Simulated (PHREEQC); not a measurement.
PHREEQC input (ion-association model, wateq4f.dat):

```
SOLUTION 1
  temp 25
  units mmol/kgw
  pH 7 charge
  Cs 0.97
  Al 0.57
  Na 0.57
END
```

Output (species under 1e-08 mol/kgw left out):

```
Initial solution 1.

-----------------------------Solution composition------------------------------

	Elements           Molality       Moles

	Al                5.700e-04   5.700e-04
	Cs                9.700e-04   9.700e-04
	Na                5.700e-04   5.700e-04

----------------------------Description of solution----------------------------

                                       pH  =  10.967      Charge balance
                                       pe  =   4.000
                        Activity of water  =   1.000
                 Ionic strength (mol/kgw)  =   1.540e-03
                       Mass of water (kg)  =   1.000e+00
                 Total alkalinity (eq/kg)  =   3.250e-03
                       Temperature (°C)  =  25.00
                  Electrical balance (eq)  =  -1.204e-12
 Percent error, 100*(Cat-|An|)/(Cat+|An|)  =  -0.00
                               Iterations  =   9
                                  Total H  = 1.110157e+02
                                  Total O  = 5.550947e+01

----------------------------Distribution of species----------------------------

                                               Log       Log       Log    mole V
   Species          Molality    Activity  Molality  Activity     Gamma  cm³/mol

   OH-             9.700e-04   9.282e-04    -3.013    -3.032    -0.019     (0)
   H2O             5.551e+01   9.999e-01     1.744    -0.000     0.000     18.07
Al            5.700e-04
   Al(OH)4-        5.700e-04   5.457e-04    -3.244    -3.263    -0.019     (0)
Cs            9.700e-04
   Cs+             9.700e-04   9.284e-04    -3.013    -3.032    -0.019     (0)
Na            5.700e-04
   Na+             5.700e-04   5.457e-04    -3.244    -3.263    -0.019     (0)

------------------------------Saturation indices-------------------------------

  Phase               SI** log IAP   log K(298 K,   1 atm)

  Al(OH)3(a)       -2.37      8.43   10.80  Al(OH)3
  Boehmite         -0.15      8.43    8.58  AlOOH
  Diaspore          1.56      8.43    6.88  AlOOH
  Gibbsite          0.32      8.43    8.11  Al(OH)3
  H2(g)           -29.93    -33.08   -3.15  H2
  H2O(g)           -1.51     -0.00    1.51  H2O
  O2(g)           -23.32    -26.21   -2.89  O2

**For a gas, SI = log10(fugacity). Fugacity = pressure * phi / 1 atm.
  For ideal gases, phi = 1.
```

This is a speciation only: nothing precipitates in the calculation. The solution is supersaturated, for example in Gibbsite (slow to form), so a real one may precipitate; this is no full list. Species that the database lacks are ignored. Rows of some solids may be left out of the saturation table. The pe isn't typed and stays at its default of 4, so the indices of metals, sulfur and redox gases mean little.
